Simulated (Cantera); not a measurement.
What does this Cantera script print?

```python
import numpy as np
import cantera as ct

gas_names = """
    O2 NO TiO N
""".split()
cond_names = """
    TiC(s) TiC(L) TiO(a) TiO(b) TiO(L) C(gr) Ti3O5(a) Ti3O5(b) Ti3O5(L)
""".split()


def load(file, names, dense=False):
    # The tables refer to 1 bar. Condensed volumes are neglected.
    table = {s.name: s for s in ct.Species.list_from_file(file)}
    out = []
    for n in names:
        d = dict(table[n].input_data)
        d["thermo"] = dict(d["thermo"], **{"reference-pressure": 1e5})
        if dense:
            d["equation-of-state"] = {"model": "constant-volume", "density": "1e6 g/cm^3"}
        out.append(ct.Species.from_dict(d))
    return out


species = {s.name: s for s in load("nasa_gas.yaml", gas_names) + load("nasa_condensed.yaml", cond_names)}
# Each term lists the table entries of one substance; the one whose range holds T is used.
reactions = {
    '2 TiC + O2(g) = 2 TiO + 2 C':
        [(-2, ['TiC(s)', 'TiC(L)']), (-1, ['O2']), (2, ['TiO(a)', 'TiO(b)', 'TiO(L)']), (2, ['C(gr)'])],
    '2 NO(g) + 3 TiO(g) = Ti3O5 + 2 N(g)':
        [(-2, ['NO']), (-3, ['TiO']), (1, ['Ti3O5(a)', 'Ti3O5(b)', 'Ti3O5(L)']), (2, ['N'])],
}


def pick(names, T):
    return next(species[n] for n in names if species[n].thermo.min_temp <= T <= species[n].thermo.max_temp)


results = []
for label, terms in reactions.items():
    print(label)
    print("     T/K   dH/kJ  dS/(J/K)   dG/kJ   log10 K")
    for T in [500, 575, 650, 725, 800]:
        used = [(nu, pick(names, T)) for nu, names in terms]
        dH = sum(nu * s.thermo.h(T) for nu, s in used) / 1e6
        dS = sum(nu * s.thermo.s(T) for nu, s in used) / 1e3
        dG = dH - T * dS / 1e3
        logK = -dG * 1e6 / (ct.gas_constant * T * np.log(10))
        results.append((label, T, dH, dS, dG, logK, [s.name for _, s in used]))
        print(f"{T:8g} {dH:8.1f} {dS:8.1f} {dG:8.1f} {logK:8.2f}")
```

Output:

```
2 TiC + O2(g) = 2 TiO + 2 C
     T/K   dH/kJ  dS/(J/K)   dG/kJ   log10 K
     500   -716.7   -171.6   -630.9    65.91
     575   -716.3   -170.8   -618.1    56.15
     650   -715.7   -169.7   -605.3    48.64
     725   -714.8   -168.5   -592.6    42.70
     800   -713.7   -167.0   -580.0    37.87
2 NO(g) + 3 TiO(g) = Ti3O5 + 2 N(g)
     T/K   dH/kJ  dS/(J/K)   dG/kJ   log10 K
     500  -1834.8   -627.4  -1521.1   158.90
     575  -1830.3   -619.1  -1474.3   133.93
     650  -1825.8   -611.8  -1428.2   114.77
     725  -1821.3   -605.1  -1382.6    99.61
     800  -1816.6   -599.0  -1337.4    87.32
```

Source: NASA polynomial tables (part measured, part estimated), evaluated in Cantera. TiC, TiO: taken at fixed stoichiometry. Condensed species are held in their standard states even where they would react or evaporate.
